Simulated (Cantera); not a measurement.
Charge: 1 mol acetone, 0.046 mol NH3, at 1727 °C and 133 Pa.

These are equilibrium values from Cantera (NASA tables, ideal gas, pure condensed phases), not measurements of a reactor. Candidate condensed phases: C, C6H6, C7H8, C8H18, H2O; 136 gas species. The feed counts by its element totals alone. Equilibrium is a limit: real reactors are often held back by kinetics, nucleation or transport.

Base state: H2 0.716, CO 0.240, H 0.0377, N2 0.00505, HCN 0.000886, C2H2 (acetylene) 0.000550, HNC 5.04e-5 (mole fractions); condensed: C(graphite).

Task: What changes in the equilibrium state with this change: NH3 from 0.046 to 0.17 mol?

Result: 
| species | before | after |
|---|---|---|
| H2 | 0.716 | 0.716 |
| CO | 0.240 | 0.226 |
| H | 0.0377 | 0.0377 |
| N2 | 0.00505 | 0.0183 |
| HCN | 0.000886 | 0.00169 |
| HNC | 5.04e-5 | 9.60e-5 |
| C2H2 (acetylene) | 0.000550 | 0.000550 |
| C(graphite), mol | 1.99 | 1.99 |
